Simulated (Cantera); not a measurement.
A perfectly stirred reactor is fed with C2H6 : O2 : N2 = 1 : 2.06 : 7.74 (molar parts), equivalence ratio 1.7, at 1.01 bar; it is adiabatic with a 625 K inlet, and is followed from long to short residence time, starting on the burning branch (τ in s: 0.45, 0.19, 0.081, 0.035, 0.015, 0.0063, 0.0027, 0.0011, 0.00049, 0.00021, 8.8e-05).

Model: GRI-Mech 3.0 (53 species, 325 reactions), integrated in Cantera.

### Question
Predict: blow-out, bracketed by the residence times tried; x(C2H6) at τ = 0.450 s; x(O2) at τ = 0.450 s; x(H2O) at τ = 0.450 s; x(OH) at τ = 0.450 s; x(HCO) at τ = 0.450 s; x(C2H6) at τ = 6.30 ms; x(O2) at τ = 6.30 ms; x(H2O) at τ = 6.30 ms; x(OH) at τ = 6.30 ms; x(HCO) at τ = 6.30 ms.

### Answer
| Property | Result |
|---|---|
| blow-out, bracketed by the residence times tried | burning at 0.210 ms, out at 88.0 µs |
| x(C2H6) at τ = 0.450 s | 2.73e-7 |
| x(O2) at τ = 0.450 s | 2.31e-5 |
| x(H2O) at τ = 0.450 s | 0.133 |
| x(OH) at τ = 0.450 s | 0.000156 |
| x(HCO) at τ = 0.450 s | 5.65e-8 |
| x(C2H6) at τ = 6.30 ms | 1.51e-5 |
| x(O2) at τ = 6.30 ms | 0.000767 |
| x(H2O) at τ = 6.30 ms | 0.137 |
| x(OH) at τ = 6.30 ms | 0.000353 |
| x(HCO) at τ = 6.30 ms | 8.18e-7 |
